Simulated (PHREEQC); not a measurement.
PHREEQC input (ion-association model, phreeqc.dat):

```
SOLUTION 1
  temp 88
  units mol/kgw
  pH 7 charge
  F 0.2546
  Na 0.012
  C(4) 0.0074
END
```

Output:

```
Initial solution 1.

-----------------------------Solution composition------------------------------

	Elements           Molality       Moles

	C(4)              7.400e-03   7.400e-03
	F                 2.546e-01   2.546e-01
	Na                1.200e-02   1.200e-02

----------------------------Description of solution----------------------------

                                       pH  =   2.264      Charge balance
                                       pe  =   4.000
    Specific Conductance (µS/cm,  88°C)  = 8162
                        Density (g/cm³)  =   0.96873
                               Volume (L)  =   1.03815
                        Activity of water  =   0.995
                 Ionic strength (mol/kgw)  =   1.814e-02
                       Mass of water (kg)  =   1.000e+00
                 Total alkalinity (eq/kg)  =  -2.426e-01
                       Total CO2 (mol/kg)  =   7.400e-03
                       Temperature (°C)  =  88.00
                  Electrical balance (eq)  =   2.360e-15
 Percent error, 100*(Cat-|An|)/(Cat+|An|)  =   0.00
                               Iterations  =   9
                                  Total H  = 1.112550e+02
                                  Total O  = 5.552102e+01

----------------------------Distribution of species----------------------------

                                               Log       Log       Log    mole V
   Species          Molality    Activity  Molality  Activity     Gamma  cm³/mol

   H+              6.190e-03   5.446e-03    -2.208    -2.264    -0.056      0.00
   OH-             7.750e-11   6.633e-11   -10.111   -10.178    -0.068     -4.89
   H2O             5.551e+01   9.954e-01     1.744    -0.002     0.000     18.64
C(4)          7.400e-03
   CO2             7.391e-03   7.422e-03    -2.131    -2.130     0.002     37.96
   (CO2)2          4.319e-06   4.337e-06    -5.365    -5.363     0.002     75.91
   HCO3-           6.698e-07   5.795e-07    -6.174    -6.237    -0.063     25.46
   NaHCO3          2.490e-09   2.501e-09    -8.604    -8.602     0.002      1.80
   NaCO3-          2.414e-14   2.074e-14   -13.617   -13.683    -0.066     -1.35
   CO3-2           1.400e-14   7.846e-15   -13.854   -14.105    -0.252    -10.21
F             2.546e-01
   HF              2.276e-01   2.285e-01    -0.643    -0.641     0.002     14.00
   F-              9.307e-03   7.965e-03    -2.031    -2.099    -0.068     -2.99
   HF2-            8.835e-03   7.590e-03    -2.054    -2.120    -0.066     22.19
   NaF             4.702e-05   4.721e-05    -4.328    -4.326     0.002      8.54
H(0)          2.492e-16
   H2              1.246e-16   1.251e-16   -15.905   -15.903     0.002     28.57
Na            1.200e-02
   Na+             1.195e-02   1.030e-02    -1.923    -1.987    -0.065      0.34
   NaF             4.702e-05   4.721e-05    -4.328    -4.326     0.002      8.54
   NaHCO3          2.490e-09   2.501e-09    -8.604    -8.602     0.002      1.80
   NaCO3-          2.414e-14   2.074e-14   -13.617   -13.683    -0.066     -1.35
   NaOH            6.804e-23   6.833e-23   -22.167   -22.165     0.002     (0)
O(0)          0.000e+00
   O2              0.000e+00   0.000e+00   -43.796   -43.794     0.002     33.47

------------------------------Saturation indices-------------------------------

  Phase               SI** log IAP   log K(361 K,   1 atm)

  CO2(g)           -0.19     -2.13   -1.93  CO2
  H2(g)           -12.78    -15.90   -3.12  H2
  H2O(g)           -0.20     -0.00    0.20  H2O
  O2(g)           -40.68    -43.79   -3.11  O2

**For a gas, SI = log10(fugacity). Fugacity = pressure * phi / 1 atm.
  For ideal gases, phi = 1.
```

This is a speciation only: nothing precipitates in the calculation. At this temperature some constants are extrapolated from 25 °C, and those without enthalpy data are left unchanged. Rows of some solids may be left out of the saturation table. The pe isn't typed and stays at its default of 4, so the indices of metals, sulfur and redox gases mean little. The printed conductance leaves out ions that have no diffusion coefficient in the database. Solids whose constants lack an enthalpy keep their 25 °C log K in the table.
